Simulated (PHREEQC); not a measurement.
Brine (model solution)

A solution holds 0.25 mol NaCl and 0.00058 mol K2SO4 per kg of water, at 25 °C. Closed to the air; pH follows from the charge balance.

The numbers come from PHREEQC with the ion-association model, wateq4f.dat.

Question: Give the saturation index SI = log(IAP/K) of Halite (NaCl), Mirabilite (Na2SO4:10H2O), before anything precipitates. Which could form?

Answer: Halite -3.08; Mirabilite -4.33. All of them are undersaturated.
